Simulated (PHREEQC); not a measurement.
Solution (25 °C): 180 mmol/kgw SrCl2 and 7.7 mmol/kgw Na2SO4. Closed to the air; pH follows from the charge balance.

All values are PHREEQC results (ion-association model, wateq4f.dat), not measurements.

Precipitation was switched off in this run.

Q: What activity of water does the model give?

A: activity of water 0.991.

Q: In which forms is Sr present?

A: Sr+2 97 %, SrSO4 2.6 % of the Sr.

Saturation is exceeded, for instance for Celestite; the values hold only as long as no solid forms. Species that the database lacks are ignored.
